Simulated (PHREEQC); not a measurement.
PHREEQC input (Pitzer model, pitzer.dat):

```
SOLUTION 1
  temp 30
  units mol/kgw
  pH 7 charge
  Cl 13.2
  K 4.4
  Ca 4.4
  Si 0.00051
END
```

Output (species under 1e-12 mol/kgw left out):

```
Initial solution 1.

-----------------------------Solution composition------------------------------

	Elements           Molality       Moles

	Ca                4.400e+00   4.400e+00
	Cl                1.320e+01   1.320e+01
	K                 4.400e+00   4.400e+00
	Si                5.100e-04   5.100e-04

----------------------------Description of solution----------------------------

                                       pH  =   4.560      Charge balance
                                       pe  =   4.000
    Specific Conductance (µS/cm,  30°C)  = 200001
                        Density (g/cm³)  =   1.37961
                               Volume (L)  =   1.31661
                        Activity of water  =   0.491
                 Ionic strength (mol/kgw)  =   1.760e+01
                       Mass of water (kg)  =   1.000e+00
                 Total alkalinity (eq/kg)  =   1.456e-14
                       Temperature (°C)  =  30.00
                  Electrical balance (eq)  =   1.629e-11
 Percent error, 100*(Cat-|An|)/(Cat+|An|)  =   0.00
                               Iterations  =  17
                         Gamma iterations  =   8
                      Osmotic coefficient  =   1.79404
                         Density of water  =   0.99564
                                  Total H  = 1.110145e+02
                                  Total O  = 5.550826e+01

----------------------------Distribution of species----------------------------

                                                    MacInnes  MacInnes
                                MacInnes       Log       Log       Log    mole V
   Species          Molality    Activity  Molality  Activity     Gamma  cm³/mol

   H+              5.086e-07   2.753e-05    -6.294    -4.560     1.733      0.00
   OH-             1.704e-07   2.619e-10    -6.769    -9.582    -2.813     19.35
   H2O             5.551e+01   4.911e-01     1.744    -0.309     0.000     18.09
Ca            4.400e+00
   Ca+2            4.400e+00   3.202e+02     0.643     2.505     1.862     -9.44
Cl            1.320e+01
   Cl-             1.320e+01   1.244e+01     1.121     1.095    -0.026     21.20
K             4.400e+00
   K+              4.400e+00   2.471e+00     0.643     0.393    -0.251     16.79
Si            5.100e-04
   H4SiO4          5.097e-04   2.212e-03    -3.293    -2.655     0.638     51.69
   H3SiO4-         3.382e-07   1.402e-08    -6.471    -7.853    -1.382     32.18
   H2SiO4-2        1.757e-12   4.753e-17   -11.755   -16.323    -4.568     (0)

------------------------------Saturation indices-------------------------------

  Phase               SI** log IAP   log K(303 K,   1 atm)

  Chalcedony        1.46     -2.04   -3.49  SiO2
  H2O(g)           -1.69     -0.31    1.38  H2O
  Portlandite     -11.47    -16.66   -5.19  Ca(OH)2
  Quartz            1.87     -2.04   -3.91  SiO2
  SiO2(a)           0.58     -2.04   -2.62  SiO2
  Sylvite           0.53      1.49    0.95  KCl

**For a gas, SI = log10(fugacity). Fugacity = pressure * phi / 1 atm.
  For ideal gases, phi = 1.
```

This is a speciation only: nothing precipitates in the calculation. Saturation is exceeded, for instance for Sylvite, SiO2(a); the values hold only as long as no solid forms. In brines, pH and single-ion activities rest on the MacInnes convention. Rows of some solids may be left out of the saturation table. The pe isn't typed and stays at its default of 4, so the indices of metals, sulfur and redox gases mean little.
